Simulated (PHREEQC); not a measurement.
0.47 g of hydrous ferric oxide (600 m²/g; 0.2 weak and 0.005 strong sites per Fe, Dzombak-Morel constants, diffuse double layer) in 1 kg of water with 0.05 mol/kgw of an inert sodium salt and 0.0093 mmol/kgw PbCl2, 0.22 mmol/kgw NaH2PO4 and 0.0013 mmol/kgw NaF, at 25 °C; the pH is set by adding NaOH or the inert anion's acid. O2 is buffered at 0.21 atm. CO2 from the air is kept out. No solid was allowed to form.

The series has 17 steps of pH, from 4 to 12.

All values are PHREEQC results (ion-association model, wateq4f.dat), not measurements.

Task: Near which pH is half of the P sorbed, and on which side is more sorbed?

Result: Near pH 9.0, with more sorbed at lower pH.

Task: Near which pH is half of the F sorbed, and on which side is more sorbed?

Result: Near pH 5.4, with more sorbed at lower pH.

Task: At which pH does the surface charge pass through zero?

Result: Near pH 7.5.

H3PO4, which wateq4f.dat lacks, is added to it with the constant of phreeqc.dat. The database has no phosphate complexes of Pb.
